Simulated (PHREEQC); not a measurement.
Part of a PHREEQC output (ion-association model, phreeqc.dat) (species under 1e-09 mol/kgw left out):

```
Initial solution 1.

-----------------------------Solution composition------------------------------

	Elements           Molality       Moles

	Cu(2)             1.100e-04   1.100e-04
	K                 5.000e-05   5.000e-05
	N(5)              5.000e-05   5.000e-05
	S(6)              7.011e-02   7.011e-02

----------------------------Description of solution----------------------------

                                       pH  =   1.148      Charge balance
                                       pe  =   4.000
    Specific Conductance (µS/cm,  25°C)  = 29171
                        Density (g/cm³)  =   1.00148
                               Volume (L)  =   1.00540
                        Activity of water  =   0.997
                 Ionic strength (mol/kgw)  =   1.030e-01
                       Mass of water (kg)  =   1.000e+00
                 Total alkalinity (eq/kg)  =  -1.400e-01
                       Temperature (°C)  =  25.00
                  Electrical balance (eq)  =  -1.295e-14
 Percent error, 100*(Cat-|An|)/(Cat+|An|)  =  -0.00
                               Iterations  =   9
                                  Total H  = 1.111524e+02
                                  Total O  = 5.578681e+01

----------------------------Distribution of species----------------------------

                                               Log       Log       Log    mole V
   Species          Molality    Activity  Molality  Activity     Gamma  cm³/mol

   H+              8.632e-02   7.114e-02    -1.064    -1.148    -0.084      0.00
   H2O             5.551e+01   9.973e-01     1.744    -0.001     0.000     18.07
Cu(2)         1.100e-04
   Cu+2            7.437e-05   2.954e-05    -4.129    -4.530    -0.401    -25.94
   CuSO4           3.563e-05   3.649e-05    -4.448    -4.438     0.010     13.09
K             5.000e-05
   K+              4.802e-05   3.660e-05    -4.319    -4.437    -0.118      9.24
   KSO4-           1.978e-06   1.556e-06    -5.704    -5.808    -0.104     34.38
N(5)          5.000e-05
   NO3-            5.000e-05   3.755e-05    -4.301    -4.425    -0.124     29.77
S(6)          7.011e-02
   HSO4-           5.368e-02   4.185e-02    -1.270    -1.378    -0.108     40.54
   SO4-2           1.639e-02   6.050e-03    -1.785    -2.218    -0.433     15.60
   CuSO4           3.563e-05   3.649e-05    -4.448    -4.438     0.010     13.09
   KSO4-           1.978e-06   1.556e-06    -5.704    -5.808    -0.104     34.38

------------------------------Saturation indices-------------------------------

  Phase               SI** log IAP   log K(298 K,   1 atm)

  H2(g)           -10.34    -13.45   -3.10  H2
  H2O(g)           -1.50     -0.00    1.50  H2O
  O2(g)           -62.60    -65.49   -2.89  O2

**For a gas, SI = log10(fugacity). Fugacity = pressure * phi / 1 atm.
  For ideal gases, phi = 1.
```

Task: What share of the K does its main species hold, and what mean charge does dissolved K carry?

Result: K+ holds 96 % of the K; over all its species the charge per K is 0.92.

No solid was allowed to form. Complexes and solids missing from the database can't appear. Rows of some solids may be left out of the saturation table. The pe isn't typed and stays at its default of 4, so the indices of metals, sulfur and redox gases mean little.
